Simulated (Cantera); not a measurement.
A perfectly stirred reactor is fed with C2H6 : O2 : N2 = 0.0025 : 0.0032 : 1 (molar parts), equivalence ratio 2.7, at 500000 Pa; it is held at 1575 K, and followed from long to short residence time.

Cantera simulation using GRI-Mech 3.0 (53 species, 325 reactions); the numbers are that mechanism's predictions, not measurements.

Question: What does this change do: N2 1 to 0.44 parts?

Answer: 
| quantity | before | after |
|---|---|---|
| x(C2H6) at τ = 3.30 s | 7.34e-7 | 1.36e-6 |
| x(O2) at τ = 3.30 s | 2.03e-5 | 2.94e-5 |
| x(H2O) at τ = 3.30 s | 0.00265 | 0.00580 |
| x(NO2) at τ = 3.30 s | 3.08e-12 | 1.53e-12 |
| x(CH3) at τ = 3.30 s | 4.64e-6 | 6.42e-6 |
| x(C2H6) at τ = 27.0 ms | 2.35e-5 | 4.03e-5 |
| x(O2) at τ = 27.0 ms | 0.000375 | 0.000575 |
| x(H2O) at τ = 27.0 ms | 0.00268 | 0.00622 |
| x(NO2) at τ = 27.0 ms | 5.71e-11 | 4.39e-11 |
| x(CH3) at τ = 27.0 ms | 2.45e-5 | 3.39e-5 |

Question: What does this change do: 0.045 parts H2O added?

Answer: 
| quantity | before | after |
|---|---|---|
| x(C2H6) at τ = 3.30 s | 7.34e-7 | 4.08e-7 |
| x(O2) at τ = 3.30 s | 2.03e-5 | 1.51e-5 |
| x(H2O) at τ = 3.30 s | 0.00265 | 0.0424 |
| x(NO2) at τ = 3.30 s | 3.08e-12 | 1.57e-12 |
| x(CH3) at τ = 3.30 s | 4.64e-6 | 3.34e-6 |
| x(C2H6) at τ = 27.0 ms | 2.35e-5 | 1.54e-5 |
| x(O2) at τ = 27.0 ms | 0.000375 | 0.000379 |
| x(H2O) at τ = 27.0 ms | 0.00268 | 0.0442 |
| x(NO2) at τ = 27.0 ms | 5.71e-11 | 2.59e-11 |
| x(CH3) at τ = 27.0 ms | 2.45e-5 | 1.95e-5 |
